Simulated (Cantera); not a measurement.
Input (Python, Cantera) and output of one run.

```python
import numpy as np
import cantera as ct

gas_names = [...]  # 113 gases of nasa_gas.yaml made of C, F, H, Si
cond_names = """
    C(gr) C6H6(L) C7H8(L) C8H18(L),n-octa Si(cr) Si(L) SiC(b)
""".split()


# ... load() reads the species with a 1 bar reference pressure and builds the phases ...
atoms = {
    'SiF4': {'Si': 1, 'F': 4},
    'C2H2': {'C': 2, 'H': 2},
    'H2': {'H': 2},
}
top_T = {'C(gr)': 4500, 'SiC(b)': 3050}  # K; cautious upper limits of use, not melting points


# ... equilibrate(T, P, feed) seeds the gas with the atoms and calls Mixture.equilibrate('TP', solver="vcs", rtol=1e-11, max_steps=5000) ...
results = []
P = 37000  # Pa
for T in [1075, 1175, 1275, 1375, 1475, 1575, 1675, 1775, 1875]:
    for m in [1.1, 2, 3.5, 6.1, 11, 19, 33, 58, 100]:
        feed = {'SiF4': 1, 'C2H2': 0.057, 'H2': m}  # mol
        mix = equilibrate(T, P, feed)
        results.append((T, P, feed, dict(zip(mix.species_names, mix.species_moles))))

for T, P, feed, n in results:
    print(f"{T:7g} {feed['H2']:10.4g}  " + (" + ".join(c for c in cond_names if n.get(c, 0) > 1e-12) or "gas only"))
```

It prints:

```
   1075        1.1  C(gr)
   1075          2  C(gr)
   1075        3.5  C(gr)
   1075        6.1  C(gr)
   1075         11  gas only
   1075         19  gas only
   1075         33  gas only
   1075         58  gas only
   1075        100  gas only
   1175        1.1  C(gr)
   1175          2  C(gr)
   1175        3.5  C(gr)
   1175        6.1  C(gr)
   1175         11  C(gr)
   1175         19  gas only
   1175         33  gas only
   1175         58  gas only
   1175        100  gas only
   1275        1.1  C(gr)
   1275          2  C(gr)
   1275        3.5  C(gr)
   1275        6.1  C(gr)
   1275         11  C(gr)
   1275         19  C(gr)
   1275         33  C(gr)
   1275         58  gas only
   1275        100  gas only
   1375        1.1  C(gr)
   1375          2  C(gr)
   1375        3.5  C(gr)
   1375        6.1  C(gr)
   1375         11  C(gr)
   1375         19  C(gr)
   1375         33  C(gr) + SiC(b)
   1375         58  SiC(b)
   1375        100  SiC(b)
   1475        1.1  C(gr)
   1475          2  C(gr)
   1475        3.5  C(gr)
   1475        6.1  C(gr)
   1475         11  C(gr)
   1475         19  C(gr) + SiC(b)
   1475         33  C(gr) + SiC(b)
   1475         58  C(gr) + SiC(b)
   1475        100  SiC(b)
   1575        1.1  C(gr)
   1575          2  C(gr)
   1575        3.5  C(gr)
   1575        6.1  C(gr)
   1575         11  C(gr)
   1575         19  C(gr) + SiC(b)
   1575         33  C(gr) + SiC(b)
   1575         58  C(gr) + SiC(b)
   1575        100  SiC(b)
   1675        1.1  C(gr)
   1675          2  C(gr)
   1675        3.5  C(gr)
   1675        6.1  C(gr)
   1675         11  C(gr)
   1675         19  C(gr) + SiC(b)
   1675         33  C(gr) + SiC(b)
   1675         58  SiC(b)
   1675        100  SiC(b)
   1775        1.1  C(gr)
   1775          2  C(gr)
   1775        3.5  C(gr)
   1775        6.1  C(gr)
   1775         11  C(gr)
   1775         19  C(gr) + SiC(b)
   1775         33  C(gr) + SiC(b)
   1775         58  SiC(b)
   1775        100  SiC(b)
   1875        1.1  C(gr)
   1875          2  C(gr)
   1875        3.5  C(gr)
   1875        6.1  C(gr)
   1875         11  C(gr)
   1875         19  C(gr) + SiC(b)
   1875         33  SiC(b)
   1875         58  SiC(b)
   1875        100  SiC(b)
```

Method: chemical equilibrium by Gibbs-energy minimisation in Cantera with the NASA 1993 tables (ideal gas, pure condensed phases). The tables' values for SiF2, SiF3 are old estimates.
